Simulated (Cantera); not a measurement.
An adiabatic, constant-pressure homogeneous reactor starts with CH3OH : O2 : N2 : CO2 = 1 : 0.714 : 2.69 : 1.2 (molar parts), equivalence ratio 2.1, at 1350 K and 27.0 bar. Integrator tolerance rtol = 1e-08.

Computed with Cantera and GRI-Mech 3.0 (53 species, 325 reactions). GRI-Mech 3.0 was tuned for natural gas; its chemistry of methanol as a main component is partial and can be far from experiment. The pressure lies above the range GRI-Mech 3.0 was tuned for (to about 10 atm).

What does this change do: pressure from 27.0 bar to 1.01 bar?


```
quantity                                                              before                                    after
---------------------------------  -----------------------------------------  ---------------------------------------
time of steepest temperature rise                                    72.6 µs                                 0.930 ms
temperature at 1.00 s                                                 2190 K                                   2181 K
equilibrium temperature                                               2190 K                                   2181 K
x(CH3OH) at 1.00 s                 1.15e-11 (gas-phase equilibrium 1.17e-11)    <1e-12 (gas-phase equilibrium <1e-12)
x(O2) at 1.00 s                      8.26e-7 (gas-phase equilibrium 8.26e-7)  1.94e-5 (gas-phase equilibrium 1.94e-5)
x(CO2) at 1.00 s                         0.145 (gas-phase equilibrium 0.145)      0.145 (gas-phase equilibrium 0.145)
x(CH2CO) at 1.00 s                 3.28e-12 (gas-phase equilibrium 3.50e-12)    <1e-12 (gas-phase equilibrium <1e-12)
x(H2O2) at 1.00 s                    3.69e-9 (gas-phase equilibrium 3.69e-9)  3.36e-9 (gas-phase equilibrium 3.36e-9)
```

What does this change do: 0.18 parts H2 added?


```json
[
 {"quantity": "time of steepest temperature rise", "before": "72.6 µs", "after": "62.2 µs"},
 {"quantity": "temperature at 1.00 s", "before": "2190 K", "after": "2167 K"},
 {"quantity": "equilibrium temperature", "before": "2190 K", "after": "2167 K"},
 {"quantity": "x(CH3OH) at 1.00 s", "before": "1.15e-11 (gas-phase equilibrium 1.17e-11)", "after": "1.90e-11 (gas-phase equilibrium 1.94e-11)"},
 {"quantity": "x(O2) at 1.00 s", "before": "8.26e-7 (gas-phase equilibrium 8.26e-7)", "after": "4.34e-7 (gas-phase equilibrium 4.34e-7)"},
 {"quantity": "x(CO2) at 1.00 s", "before": "0.145 (gas-phase equilibrium 0.145)", "after": "0.129 (gas-phase equilibrium 0.129)"},
 {"quantity": "x(CH2CO) at 1.00 s", "before": "3.28e-12 (gas-phase equilibrium 3.50e-12)", "after": "5.41e-12 (gas-phase equilibrium 5.78e-12)"},
 {"quantity": "x(H2O2) at 1.00 s", "before": "3.69e-9 (gas-phase equilibrium 3.69e-9)", "after": "2.57e-9 (gas-phase equilibrium 2.57e-9)"}
]
```
